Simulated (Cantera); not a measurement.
## Equilibrium for titanium nitride, carbide and oxide coatings: Ti(NMe2)4 + O2 + N2

Charge: 1 mol Ti(NMe2)4, 0.9 mol O2, 2.9 mol N2, at 45.0 Pa.

Equilibrium computed with Cantera from the NASA thermochemical tables; the gas is ideal and each condensed phase is pure. Candidate condensed phases: C, C6H6, C7H8, C8H18, H2O, Ti, TiC, TiN, TiO, TiO2, Ti2O3, Ti3O5, Ti4O7; 139 gas species. The feed counts by its element totals alone. TiN, TiC: taken at fixed stoichiometry. Condensed phases not in the tables: solid solutions among these carbides, nitrides and lower oxides. Rates play no part.

From 727 °C to 927 °C the condensed part is C(graphite) + TiN(s). From 1027 °C to 1827 °C the condensed part is C(graphite) + TiC(s).

| T (°C) | log p H2 | log p N2 | log p H | log p CO | log p HCN | n C(graphite) | n TiN(s) | n TiC(s) |
|---|---|---|---|---|---|---|---|---|
| 727 | -3.53 | -3.96 | -10.41 | -4.35 | -9.03 | 6.20 | 1.00 | 0 |
| 827 | -3.53 | -3.96 | -9.35 | -4.35 | -8.40 | 6.20 | 1.00 | 0 |
| 927 | -3.53 | -3.96 | -8.47 | -4.35 | -7.87 | 6.20 | 1.00 | 0 |
| 1027 | -3.54 | -3.93 | -7.73 | -4.36 | -7.42 | 5.20 | 0 | 1.00 |
| 1127 | -3.54 | -3.93 | -7.08 | -4.36 | -7.04 | 5.20 | 0 | 1.00 |
| 1227 | -3.54 | -3.93 | -6.52 | -4.36 | -6.71 | 5.19 | 0 | 1.00 |
| 1327 | -3.54 | -3.93 | -6.04 | -4.36 | -6.42 | 5.18 | 0 | 1.00 |
| 1427 | -3.54 | -3.93 | -5.60 | -4.36 | -6.17 | 5.17 | 0 | 1.00 |
| 1527 | -3.55 | -3.93 | -5.22 | -4.37 | -5.95 | 5.15 | 0 | 1.00 |
| 1627 | -3.56 | -3.94 | -4.88 | -4.37 | -5.76 | 5.11 | 0 | 1.000 |
| 1727 | -3.58 | -3.95 | -4.58 | -4.38 | -5.59 | 5.07 | 0 | 1.000 |
| 1827 | -3.61 | -3.96 | -4.31 | -4.39 | -5.45 | 5.00 | 0 | 1.000 |
log p: log10 of the partial pressure in bar; n: condensed amount in mol.
